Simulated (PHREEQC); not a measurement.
PHREEQC input (ion-association model, wateq4f.dat):

```
SOLUTION 1
  temp 38
  units mol/kgw
  pH 7 charge
  N(5) 0.444
  K 0.164
  B 0.00015
END
```

Output (species under 1e-08 mol/kgw left out):

```
Initial solution 1.

-----------------------------Solution composition------------------------------

	Elements           Molality       Moles

	B                 1.500e-04   1.500e-04
	K                 1.640e-01   1.640e-01
	N(5)              4.440e-01   4.440e-01

----------------------------Description of solution----------------------------

                                       pH  =   0.669      Charge balance
                                       pe  =   4.000
                        Activity of water  =   0.985
                 Ionic strength (mol/kgw)  =   4.440e-01
                       Mass of water (kg)  =   1.000e+00
                 Total alkalinity (eq/kg)  =  -2.800e-01
                       Temperature (°C)  =  38.00
                  Electrical balance (eq)  =   1.381e-12
 Percent error, 100*(Cat-|An|)/(Cat+|An|)  =   0.00
                               Iterations  =   8
                                  Total H  = 1.112929e+02
                                  Total O  = 5.683867e+01

----------------------------Distribution of species----------------------------

                                               Log       Log       Log    mole V
   Species          Molality    Activity  Molality  Activity     Gamma  cm³/mol

   H+              2.800e-01   2.141e-01    -0.553    -0.669    -0.117      0.00
   H2O             5.551e+01   9.849e-01     1.744    -0.007     0.000     18.14
B             1.500e-04
   H3BO3           1.500e-04   1.661e-04    -3.824    -3.780     0.044     (0)
K             1.640e-01
   K+              1.640e-01   1.059e-01    -0.785    -0.975    -0.190     (0)
N(5)          4.440e-01
   NO3-            4.440e-01   2.741e-01    -0.353    -0.562    -0.209     (0)

------------------------------Saturation indices-------------------------------

  Phase               SI** log IAP   log K(311 K,   1 atm)

  H2(g)            -9.34    -12.54   -3.20  H2
  H2O(g)           -1.19     -0.01    1.19  H2O
  O2(g)           -60.31    -63.29   -2.97  O2

**For a gas, SI = log10(fugacity). Fugacity = pressure * phi / 1 atm.
  For ideal gases, phi = 1.
```

No solid was allowed to form. Species that the database lacks are ignored. Constants without temperature data keep their 25 °C values here. Rows of some solids may be left out of the saturation table. The pe isn't typed and stays at its default of 4, so the indices of metals, sulfur and redox gases mean little. Solids whose constants lack an enthalpy keep their 25 °C log K in the table.
